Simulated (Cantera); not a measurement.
**Thermodynamics of titanium nitride, carbide and oxide coatings, feed Ti(NMe2)4 + CH4 + H2**

Feed: 1 mol Ti(NMe2)4, 4.6 mol CH4, 1.6 mol H2.

Method: chemical equilibrium by Gibbs-energy minimisation in Cantera with the NASA 1993 tables (ideal gas, pure condensed phases). Candidate condensed phases: C, C6H6, C7H8, C8H18, Ti, TiC, TiN; 93 gas species. The feed counts by its element totals alone. Mutual solubility and eutectic melting of coexisting phases are not modelled. TiN, TiC: taken at fixed stoichiometry. Condensed phases not in the tables: solid solutions among these carbides, nitrides and lower oxides. The numbers say what is thermodynamically allowed, not how fast it happens.

Stable condensed phases:

```
T in K \ P in Pa
             10     32    100    320   1000   3200  10000  32000 100000
   2200       A      A      A      A      A      A      A      A      A
   2100       A      A      A      A      A      A      A      A      A
   2000       A      A      A      A      A      A      A      A      A
   1900       A      A      A      A      A      A      A      A      A
   1800       A      A      A      A      A      A      A      A      A
   1700       A      A      A      A      A      A      A      A      A
   1600       A      A      A      A      A      A      A      A      B
   1500       A      A      A      A      A      A      C      B      B
   1400       A      A      A      A      A      B      B      B      B
   1300       A      A      A      C      B      B      B      B      B
```

A: C + TiC; B: C + TiN; C: C + TiC + TiN.
